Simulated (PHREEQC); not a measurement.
PHREEQC input (ion-association model, phreeqc.dat):

```
SOLUTION 1
  temp 25
  units mol/kgw
  pH 7 charge
  F 0.412
  Si 0.032
  Cl 0.062
END
```

Output (species under 1e-08 mol/kgw left out):

```
Initial solution 1.

-----------------------------Solution composition------------------------------

	Elements           Molality       Moles

	Cl                6.200e-02   6.200e-02
	F                 4.120e-01   4.120e-01
	Si                3.200e-02   3.200e-02

----------------------------Description of solution----------------------------

                                       pH  =   0.981      Charge balance
                                       pe  =   4.000
    Specific Conductance (µS/cm,  25°C)  = 40281
                        Density (g/cm³)  =   1.00301
                               Volume (L)  =   1.00823
                        Activity of water  =   0.992
                 Ionic strength (mol/kgw)  =   1.616e-01
                       Mass of water (kg)  =   1.000e+00
                 Total alkalinity (eq/kg)  =  -4.740e-01
                       Temperature (°C)  =  25.00
                  Electrical balance (eq)  =  -1.388e-17
 Percent error, 100*(Cat-|An|)/(Cat+|An|)  =  -0.00
                               Iterations  =  11
                                  Total H  = 1.113584e+02
                                  Total O  = 5.550622e+01

----------------------------Distribution of species----------------------------

                                               Log       Log       Log    mole V
   Species          Molality    Activity  Molality  Activity     Gamma  cm³/mol

   H+              1.296e-01   1.044e-01    -0.887    -0.981    -0.094      0.00
   H2O             5.551e+01   9.925e-01     1.744    -0.003     0.000     18.07
Cl            6.200e-02
   Cl-             6.200e-02   4.535e-02    -1.208    -1.343    -0.136     18.42
F             4.120e-01
   HF              2.148e-01   2.230e-01    -0.668    -0.652     0.016     12.50
   SiF6-2          3.200e-02   1.026e-02    -1.495    -1.989    -0.494     43.97
   F-              1.966e-03   1.424e-03    -2.706    -2.847    -0.140     -0.97
   HF2-            1.611e-03   1.218e-03    -2.793    -2.914    -0.122     22.41
Si            3.200e-02
   SiF6-2          3.200e-02   1.026e-02    -1.495    -1.989    -0.494     43.97

------------------------------Saturation indices-------------------------------

  Phase               SI** log IAP   log K(298 K,   1 atm)

  Chalcedony       -7.62    -11.17   -3.55  SiO2
  H2(g)           -10.01    -13.11   -3.10  H2
  H2O(g)           -1.51     -0.00    1.50  H2O
  O2(g)           -63.27    -66.16   -2.89  O2
  Quartz           -7.19    -11.17   -3.98  SiO2
  SiO2(a)          -8.46    -11.17   -2.71  SiO2

**For a gas, SI = log10(fugacity). Fugacity = pressure * phi / 1 atm.
  For ideal gases, phi = 1.
```

This is a speciation only: nothing precipitates in the calculation. Species that the database lacks are ignored. SiF6-2 is the database's only silicon fluoride. Rows of some solids may be left out of the saturation table. The pe isn't typed and stays at its default of 4, so the indices of metals, sulfur and redox gases mean little. The printed conductance leaves out ions that have no diffusion coefficient in the database.
